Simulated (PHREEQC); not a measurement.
Part of a PHREEQC output (ion-association model, phreeqc.dat) (species under 1e-09 mol/kgw left out):

```
Initial solution 1.

-----------------------------Solution composition------------------------------

	Elements           Molality       Moles

	Ca                8.200e-05   8.200e-05
	Cl                7.364e-03   7.364e-03
	Cu(2)             3.600e-03   3.600e-03
	S(6)              3.000e-02   3.000e-02

----------------------------Description of solution----------------------------

                                       pH  =   1.457      Charge balance
                                       pe  =   4.000
    Specific Conductance (µS/cm,  25°C)  = 15153
                        Density (g/cm³)  =   0.99948
                               Volume (L)  =   1.00396
                        Activity of water  =   0.999
                 Ionic strength (mol/kgw)  =   5.921e-02
                       Mass of water (kg)  =   1.000e+00
                 Total alkalinity (eq/kg)  =  -6.000e-02
                       Temperature (°C)  =  25.00
                  Electrical balance (eq)  =   6.967e-15
 Percent error, 100*(Cat-|An|)/(Cat+|An|)  =   0.00
                               Iterations  =   9
                                  Total H  = 1.110724e+02
                                  Total O  = 5.562622e+01

----------------------------Distribution of species----------------------------

                                               Log       Log       Log    mole V
   Species          Molality    Activity  Molality  Activity     Gamma  cm³/mol

   H+              4.126e-02   3.494e-02    -1.385    -1.457    -0.072      0.00
   H2O             5.551e+01   9.986e-01     1.744    -0.001     0.000     18.07
Ca            8.200e-05
   Ca+2            5.629e-05   2.544e-05    -4.250    -4.594    -0.345    -17.58
   CaSO4           1.998e-05   2.025e-05    -4.699    -4.694     0.006      7.50
   CaHSO4+         5.732e-06   4.651e-06    -5.242    -5.332    -0.091     (0)
Cl            7.364e-03
   Cl-             7.341e-03   5.896e-03    -2.134    -2.229    -0.095     18.27
   CuCl+           2.298e-05   1.851e-05    -4.639    -4.733    -0.094      0.86
   CuCl2           5.781e-08   5.861e-08    -7.238    -7.232     0.006     31.02
Cu(2)         3.600e-03
   Cu+2            2.525e-03   1.166e-03    -2.598    -2.933    -0.336    -26.08
   CuSO4           1.051e-03   1.066e-03    -2.978    -2.972     0.006     13.09
   CuCl+           2.298e-05   1.851e-05    -4.639    -4.733    -0.094      0.86
   CuCl2           5.781e-08   5.861e-08    -7.238    -7.232     0.006     31.02
S(6)          3.000e-02
   HSO4-           1.874e-02   1.520e-02    -1.727    -1.818    -0.091     40.47
   SO4-2           1.018e-02   4.476e-03    -1.992    -2.349    -0.357     15.31
   CuSO4           1.051e-03   1.066e-03    -2.978    -2.972     0.006     13.09
   CaSO4           1.998e-05   2.025e-05    -4.699    -4.694     0.006      7.50
   CaHSO4+         5.732e-06   4.651e-06    -5.242    -5.332    -0.091     (0)

------------------------------Saturation indices-------------------------------

  Phase               SI** log IAP   log K(298 K,   1 atm)

  Gypsum           -2.36     -6.94   -4.58  CaSO4:2H2O
  H2(g)           -10.96    -14.06   -3.10  H2
  H2O(g)           -1.50     -0.00    1.50  H2O
  O2(g)           -61.36    -64.25   -2.89  O2

**For a gas, SI = log10(fugacity). Fugacity = pressure * phi / 1 atm.
  For ideal gases, phi = 1.
```

Q: What share of the Ca does its main species hold, and what mean charge does dissolved Ca carry?

A: Ca+2 holds 69 % of the Ca; over all its species the charge per Ca is 1.44.

This is a speciation only: nothing precipitates in the calculation. Species that the database lacks are ignored. Rows of some solids may be left out of the saturation table. The pe isn't typed and stays at its default of 4, so the indices of metals, sulfur and redox gases mean little.
